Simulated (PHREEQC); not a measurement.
**Alkaline etch or developer (model solution)**

Solution (77 °C): 0.0088 mol/kgw TMAH, 0.0034 mol/kgw Na2SiO3 and 0.088 mol/kgw K3PO4. Closed to the air; pH follows from the charge balance.

The numbers come from PHREEQC with the ion-association model, wateq4f.dat.

Give the saturation index SI = log(IAP/K) of Quartz (SiO2), Chalcedony (SiO2), SiO2(a) (SiO2), before anything precipitates. Which could form?

Quartz -1.39; Chalcedony -1.68; SiO2(a) -2.37. All of them are undersaturated. (pH 11.17.)

(CH3)4N+ isn't in the database: it is added as a free cation with an ion size of 4 Å. H3PO4, which wateq4f.dat lacks, is added to it with the constant of phreeqc.dat. At this temperature some constants are extrapolated from 25 °C, and those without enthalpy data are left unchanged.
